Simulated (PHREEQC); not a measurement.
TMAH is added in steps, without added water, to 1 kg of water holding 0.14 mmol/kgw PbCl2 and 1.1 mmol/kgw HF, at 29 °C. Oxygen alone is held at its pressure in air (log pO2 = -0.68). No CO2 enters from the air. Only these solids could form: PbF2, Matlockite, Litharge, Cotunnite, Laurionite.

Base run: PHREEQC, ion-association model, wateq4f.dat. Each further column changes one thing. The table gives Pb+2 (mol/kgw).

| TMAH added (mol) | base | HF from 0.0011 to 0.00022 mol/kgw | no solid may form |
|---|---|---|---|
| 0 | 0.000137 | 0.000138 | 0.000137 |
| 0.0001688 | 0.000137 | 0.000138 | 0.000137 |
| 0.0002812 | 0.000137 | 8.04e-5 | 0.000137 |
| 0.00045 | 0.000137 | 7.75e-7 | 0.000137 |
| 0.0006188 | 0.000137 | 4.88e-8 | 0.000137 |
| 0.0007313 | 0.000137 | 1.49e-8 | 0.000137 |
| 0.0009 | 0.000137 | 5.26e-9 | 0.000137 |
| 0.001069 | 0.000136 | 2.68e-9 | 0.000136 |
| 0.001181 | 6.32e-5 | 1.89e-9 | 6.32e-5 |
| 0.00135 | 6.16e-7 | 1.24e-9 | 4.85e-7 |
| 0.001519 | 4.09e-8 | 8.80e-10 | 7.31e-8 |
| 0.001631 | 1.39e-8 | 7.22e-10 | 3.66e-8 |
| 0.0018 | 5.18e-9 | 5.56e-10 | 1.66e-8 |

(CH3)4N+ isn't in the database: it is added as a free cation with an ion size of 4 Å. In at least one series the solution becomes supersaturated in solids that the run did not let form, among them Litharge.
